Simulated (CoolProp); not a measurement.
A single-stage vapour-compression cycle with the fluid: evaporating at 303.15 K (dew point), condensing at 327.15 K (bubble point), superheat 8 K, subcooling 2 K, compressor efficiency 0.7, no pressure losses. The same conditions are run with several fluids, on thermodynamics alone (safety and materials aside).

The numbers come from the reference Helmholtz-energy equation of state of each fluid (R113: Marx 1992; R141b: Lemmon 2006; isopentane: Lemmon 2006; cyclohexane: Zhou 2014; tetrahydrofuran: Fiedler 2023; cyclopentane: Gedanitz 2015) in CoolProp.

| fluid | cooling COP | pressure ratio | discharge temperature (K) | refrigerating effect (kJ/kg) | volumetric capacity (kJ/m³) |
|---|---|---|---|---|---|
| R113 | 8.26 | 2.29 | 336.8 | 135 | 543 |
| R141b | 8.29 | 2.19 | 344.2 | 204 | 900 |
| isopentane | 8.17 | 2.11 | 334.6 | 304 | 965 |
| cyclohexane | … | 2.59 | 342.1 | 357 | 190 |
| tetrahydrofuran | 8.39 | 2.52 | … | 412 | 311 |
| cyclopentane | 8.36 | 2.30 | 345.8 | 372 | … |

**Question.** Some entries are withheld; supply them.

**Answer.** 
- cyclohexane, cooling COP: 8.38
- tetrahydrofuran, discharge temperature (K): 352.8
- cyclopentane, volumetric capacity (kJ/m³): 528
